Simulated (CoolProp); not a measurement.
The fluid at 298.15 K and 0.0621 MPa (gas) is heated at constant pressure to 346.3 K. The same conditions are run with several fluids, on thermodynamics alone (safety and materials aside).

The numbers come from the reference Helmholtz-energy equation of state of each fluid (1-butene: Lemmon 2005; CH2F2 (R32): Tillner-Roth 1997; trans-2-butene: Lemmon 2005; R134a: Tillner-Roth 1994; n-perfluorobutane: Gao 2022) in CoolProp.

| fluid | heat (kJ/kg) | final density (kg/m³) |
|---|---|---|
| 1-butene | ? | 1.22 |
| CH2F2 (R32) | ? | 1.13 |
| trans-2-butene | ? | 1.22 |
| R134a | ? | 2.22 |
| n-perfluorobutane | 42.9 | ? |

What belongs in the gaps?


- 1-butene, heat (kJ/kg): 78.4
- CH2F2 (R32), heat (kJ/kg): 42.0
- trans-2-butene, heat (kJ/kg): 80.4
- R134a, heat (kJ/kg): 42.5
- n-perfluorobutane, final density (kg/m³): 5.20
